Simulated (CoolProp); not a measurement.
Vapour-liquid equilibrium of R125 (1) + CF3OCH3 (HFE-143m) (2) at 287.4 K; x and y are mole fractions of (1).

Computed with CoolProp (multi-fluid Helmholtz-energy mixture model, Lemmon 2005 and Akasaka 2012; pair parameters Bell 2016).

| x | bubble pressure (bar) | y at the bubble point | dew pressure at overall composition x (bar) | liquid density (mol/L) |
|---|---|---|---|---|
| 0.05 | 4.398 | ___ | 4.267 | 11.23 |
| 0.15 | 4.935 | 0.269 | 4.548 | 11.17 |
| 0.25 | 5.498 | 0.412 | 4.869 | 11.11 |
| 0.35 | 6.083 | 0.531 | 5.240 | 11.04 |
| 0.45 | 6.687 | 0.633 | 5.673 | 10.96 |
| 0.55 | 7.306 | 0.720 | 6.185 | 10.88 |
| 0.65 | 7.939 | 0.796 | 6.798 | 10.79 |
| 0.75 | 8.586 | ___ | 7.543 | ___ |
| 0.85 | ___ | 0.921 | 8.461 | 10.59 |
| 0.95 | 9.925 | 0.975 | 9.601 | 10.47 |

**Question.** Fill in the missing entries.

**Answer.** 
- 0.05, y at the bubble point: 0.098
- 0.75, y at the bubble point: 0.862
- 0.75, liquid density (mol/L): 10.69
- 0.85, bubble pressure (bar): 9.248

No azeotrope shows between x = 0.05 and 0.95.

The pair parameters rest on a limited set of measurements; away from them the model extrapolates.
